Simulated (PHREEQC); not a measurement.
0.015 g of hydrous ferric oxide (600 m²/g; 0.2 weak and 0.005 strong sites per Fe, Dzombak-Morel constants, diffuse double layer) in 1 kg of water with 0.05 mol/kgw of an inert sodium salt and 2.1e-06 mol/kgw NaF, 5e-05 mol/kgw Ag2SO4 and 5.8e-07 mol/kgw CaCl2, at 25 °C; the pH is set by adding NaOH or the inert anion's acid. Oxygen is held at 0.21 atm. No CO2 enters from the air. Nothing may precipitate in this run.

Base run: PHREEQC, ion-association model, wateq4f.dat. Each further column changes one thing. The table gives Ag sorbed (%).

```tsv
pH	base	no electrostatic term (-no_edl)	background salt from 0.05 to 0.005 mol/kgw	oxide from 0.015 to 0.075 g/kgw	1.7e-05 mol/kgw PbCl2 added
3	0.0	0.0	0.0	0.0	0.0
3.5	0.0	0.0	0.0	0.0	0.0
4.5	0.0	0.0	0.0	0.0	0.0
5	0.0	0.0	0.0	0.2	0.0
5.5	0.1	0.0	0.2	0.8	0.0
6.5	0.7	0.3	0.7	3.4	0.0
7	0.9	0.8	0.9	4.4	0.1
7.5	1.1	1.1	1.2	5.7	0.1
8.5	3.8	3.5	4.1	17.0	0.5
9	8.3	5.9	9.0	33.1	1.0
9.5	15.5	7.7	16.8	54.5	1.8
10.5	26.1	8.7	28.5	85.7	6.2
11	27.6	8.4	30.0	91.9	12.4
```

In at least one series the solution becomes supersaturated in solids that the run did not let form, among them Ag2O. The oxide is taken as insoluble; below pH 4 it would dissolve.
